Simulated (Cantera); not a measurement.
Mixture: CH3OH : O2 : N2 = 1 : 1.07 : 4.61 (molar parts), at 10.0 bar, adiabatic and at constant volume. Ignition delay is the time to a rise of 400 K.

Computed with Cantera and GRI-Mech 3.0 (53 species, 325 reactions). GRI-Mech 3.0 was tuned for natural gas; its chemistry of methanol as a main component is partial and can be far from experiment.

Problem. At T0 = 1700 K, what is the delay, and which 6 reactions control it most (d ln τ / d ln k, from doubling and halving each rate constant)?

Solution. The delay is 4.75 µs.
```csv
reaction,d ln τ / d ln k,faster rate
2 OH (+M) <=> H2O2 (+M),-0.23,shortens it
CH3 + OH (+M) <=> CH3OH (+M),-0.21,shortens it
CH2(S) + H2O (+M) <=> CH3OH (+M),-0.20,shortens it
CH2O + HO2 <=> H2O2 + HCO,-0.19,shortens it
CH3OH + OH <=> CH3O + H2O,-0.12,shortens it
H2O2 + OH <=> H2O + HO2,0.10,lengthens it
```
